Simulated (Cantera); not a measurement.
A closed system holds: 1 mol CH3SiH3, 0.12 mol C2H2, a varied amount of H2, equilibrated at 1.10 mbar.

These are equilibrium values from Cantera (NASA tables, ideal gas, pure condensed phases), not measurements of a reactor. Candidate condensed phases: C, C6H6, C7H8, C8H18, Si, SiC; 87 gas species. The feed counts by its element totals alone. Rates play no part.

### Question
What condenses at these points (T in K, n(H2) in mol): (2125, 11); (2025, 3.2); (2025, 7.3); (2275, 25)?

### Answer
| T (K) | n(H2) in mol | condensed phases | Si condensed (%) |
|---|---|---|---|
| 2125 | 11 | C + SiC | 76.1 |
| 2025 | 3.2 | C + SiC | 97.7 |
| 2025 | 7.3 | C + SiC | 96.1 |
| 2275 | 25 | C | 0.0 |
